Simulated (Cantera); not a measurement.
Predominance diagram of Cu at 925 K against the partial pressures of O2 and F2 (log10, bar). Standard-state values (1 bar) from the NASA 1993 polynomials, evaluated with Cantera. Candidates: Cu(s), CuF2(s), CuO(s), Cu2O(s). Only these pure phases compete in this equilibrium. 

```
log p(F2) \ log p(O2)
        columns: -37, -34.9, -32.9, -30.8, -28.8, -26.7, -24.7, -22.6, -20.6, -18.5, -16.4, -14.4, -12.3, -10.3, -8.2, -6.2, -4.1, -2.1, 0
      0  A A A A A A A A A A A A A A A A A A A
   -2.8  A A A A A A A A A A A A A A A A A A A
   -5.6  A A A A A A A A A A A A A A A A A A A
   -8.4  A A A A A A A A A A A A A A A A A A A
  -11.2  A A A A A A A A A A A A A A A A A A A
    -14  A A A A A A A A A A A A A A A A A A A
  -16.8  A A A A A A A A A A A A A A A A A A A
  -19.6  A A A A A A A A A A A A A A A A A B B
  -22.4  A A A A A A A A A A A A A C C C B B B
  -25.2  D D D D D D D D D D D D D C C C B B B
    -28  D D D D D D D D D D D D D C C C B B B
```

A: CuF2(s); B: CuO(s); C: Cu2O(s); D: Cu(s).
